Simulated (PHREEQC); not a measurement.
Synthetic water in mg/kgw, 25 °C, pH 6.26, pe 0.7:

```json
[
 {"constituent": "Na", "mg/kgw": "154"},
 {"constituent": "K", "mg/kgw": "667"},
 {"constituent": "Ca", "mg/kgw": "316"},
 {"constituent": "Mg", "mg/kgw": "132"},
 {"constituent": "Cl", "mg/kgw": "1220"},
 {"constituent": "S(6) as SO4", "mg/kgw": "316"},
 {"constituent": "Alkalinity as HCO3", "mg/kgw": "524"},
 {"constituent": "Zn", "mg/kgw": "3.35"},
 {"constituent": "Ba", "mg/kgw": "2.75"},
 {"constituent": "Fe(2)", "mg/kgw": "0.414"}
]
```

Valence states are taken as typed.

Computed with PHREEQC (ion-association model, wateq4f.dat).

ionic strength: 0.0612 mol/kgw
charge-balance error: 1.0 %

| species | molality | activity | log γ |
|---|---|---|---|
| Cl- | 0.0344 | 0.0275 | -0.097 |
| K+ | 0.0169 | 0.0135 | -0.097 |
| HCO3- | 0.00801 | 0.00655 | -0.088 |
| CO2 | 0.00799 | 0.00810 | 0.006 |
| Ca+2 | 0.00700 | 0.00313 | -0.349 |
| Na+ | 0.00665 | 0.00540 | -0.091 |
| Mg+2 | 0.00475 | 0.00219 | -0.337 |

This is a speciation only: nothing precipitates in the calculation. Saturation is exceeded, for instance for Barite; the values hold only as long as no solid forms. Complexes and solids missing from the database can't appear. The database's zinc carbonate complexes are estimates, stronger than later reviews accept.
